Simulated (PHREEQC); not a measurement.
NH3 is added in steps, without added water, to 1 kg of water holding 0.044 mol HF, 6.5e-05 mol H2SiF6 and 6.6e-05 mol H3AsO4, at 25 °C. Oxygen is held at 0.21 atm. No CO2 enters from the air. The run lets Chalcedony precipitate or redissolve, and no other solid.

Base run: PHREEQC, ion-association model, wateq4f.dat. Each further column changes one thing. The table gives H4SiO4 (mol/kgw).

```
NH3 added (mol)      base  HF from 0.044 to 0.022 mol/kgw  HF from 0.044 to 0.0088 mol/kgw  H3AsO4 from 6.6e-05 to 7.26e-05 mol/kgw  no solid may form
---------------  --------  ------------------------------  -------------------------------  ---------------------------------------  -----------------
0                7.51e-12                        2.13e-10                              ___                                 7.51e-12           7.51e-12
0.0069           3.38e-12                             ___                              ___                                 3.38e-12           3.38e-12
0.0138           2.48e-12                        3.24e-10                          5.65e-5                                 2.48e-12           2.48e-12
0.0207           3.01e-12                             ___                          4.70e-5                                 3.01e-12           3.01e-12
0.0276           6.30e-12                         6.03e-5                          4.02e-5                                 6.30e-12           6.30e-12
0.0345           3.19e-11                         5.49e-5                          3.52e-5                                 3.18e-11           3.19e-11
0.0414            2.95e-9                         5.03e-5                          3.13e-5                                  2.92e-9            2.95e-9
0.0483            6.30e-5                         4.65e-5                              ___                                  6.30e-5            6.30e-5
0.0552            5.95e-5                         4.32e-5                          2.56e-5                                  5.95e-5            5.95e-5
0.0621            5.65e-5                             ___                          2.35e-5                                  5.65e-5            5.65e-5
0.069             5.37e-5                         3.79e-5                          2.17e-5                                  5.37e-5            5.37e-5
```

Q: Complete the blanks.

A: 
- 0, HF from 0.044 to 0.0088 mol/kgw: 2.69e-8
- 0.0069, HF from 0.044 to 0.022 mol/kgw: 1.16e-10
- 0.0069, HF from 0.044 to 0.0088 mol/kgw: 3.50e-7
- 0.0207, HF from 0.044 to 0.022 mol/kgw: 1.26e-7
- 0.0483, HF from 0.044 to 0.0088 mol/kgw: 2.82e-5
- 0.0621, HF from 0.044 to 0.022 mol/kgw: 4.04e-5

wateq4f.dat counts part of the HF as a dimer, H2F2, which phreeqc.dat doesn't know; its constant is uncertain. SiF6-2 is the database's only silicon fluoride.
